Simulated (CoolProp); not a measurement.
Vapour-liquid equilibrium of R134a (1) + CF3OCH3 (HFE-143m) (2) at 370 kPa; x and y are mole fractions of (1).

Computed with CoolProp (multi-fluid Helmholtz-energy mixture model, Tillner-Roth 1994 and Akasaka 2012; pair parameters Bell 2016).

```json
[
 {"x": "0.05", "bubble temperature (°C)": "10.4", "y at the bubble point": "0.059", "dew temperature at overall composition x (°C)": "10.5", "liquid density (mol/L)": "11.42"},
 {"x": "0.2", "bubble temperature (°C)": "9.5", "y at the bubble point": "0.226", "dew temperature at overall composition x (°C)": "9.6", "liquid density (mol/L)": "11.58"},
 {"x": "0.35", "bubble temperature (°C)": "8.7", "y at the bubble point": "___", "dew temperature at overall composition x (°C)": "8.9", "liquid density (mol/L)": "11.74"},
 {"x": "0.5", "bubble temperature (°C)": "8.1", "y at the bubble point": "0.529", "dew temperature at overall composition x (°C)": "8.2", "liquid density (mol/L)": "___"},
 {"x": "0.65", "bubble temperature (°C)": "7.6", "y at the bubble point": "0.673", "dew temperature at overall composition x (°C)": "7.6", "liquid density (mol/L)": "12.07"},
 {"x": "0.8", "bubble temperature (°C)": "7.1", "y at the bubble point": "0.813", "dew temperature at overall composition x (°C)": "7.2", "liquid density (mol/L)": "12.24"},
 {"x": "0.95", "bubble temperature (°C)": "6.7", "y at the bubble point": "0.953", "dew temperature at overall composition x (°C)": "___", "liquid density (mol/L)": "12.41"}
]
```

Problem. Some entries are withheld; supply them.

Solution. 
- 0.35, y at the bubble point: 0.382
- 0.5, liquid density (mol/L): 11.90
- 0.95, dew temperature at overall composition x (°C): 6.8

No azeotrope shows between x = 0.05 and 0.95.

Pair parameters are fitted to limited data, so mixtures are less certain than the pure fluids.
